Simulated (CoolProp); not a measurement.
A single-stage vapour-compression cycle with R1123: evaporating at 239.15 K (dew point), condensing at 271.15 K (bubble point), superheat 0 K, subcooling 8 K, compressor efficiency 0.9, no pressure losses. Each further row changes one setting.

The numbers come from the reference Helmholtz-energy equation of state, Akasaka 2020 in CoolProp.

```json
[
 {"case": "as stated", "cooling COP": "6.08", "pressure ratio": "2.97", "discharge temperature (K)": "285.0", "refrigerating effect (kJ/kg)": "171", "volumetric capacity (kJ/m³)": "2660"},
 {"case": "evaporating temperature 244.15 K", "cooling COP": "7.51", "pressure ratio": "___", "discharge temperature (K)": "282.4", "refrigerating effect (kJ/kg)": "174", "volumetric capacity (kJ/m³)": "3240"},
 {"case": "condensing temperature 266.15 K", "cooling COP": "___", "pressure ratio": "2.55", "discharge temperature (K)": "278.2", "refrigerating effect (kJ/kg)": "178", "volumetric capacity (kJ/m³)": "2770"},
 {"case": "subcooling 13 K", "cooling COP": "6.33", "pressure ratio": "2.97", "discharge temperature (K)": "285.0", "refrigerating effect (kJ/kg)": "178", "volumetric capacity (kJ/m³)": "2770"},
 {"case": "superheat 10 K", "cooling COP": "6.03", "pressure ratio": "2.97", "discharge temperature (K)": "295.1", "refrigerating effect (kJ/kg)": "179", "volumetric capacity (kJ/m³)": "2640"},
 {"case": "compressor efficiency 0.8", "cooling COP": "5.40", "pressure ratio": "2.97", "discharge temperature (K)": "___", "refrigerating effect (kJ/kg)": "171", "volumetric capacity (kJ/m³)": "2660"}
]
```

**Question.** Complete the blanks.

**Answer.** 
- evaporating temperature 244.15 K, pressure ratio: 2.46
- condensing temperature 266.15 K, cooling COP: 7.40
- compressor efficiency 0.8, discharge temperature (K): 288.6
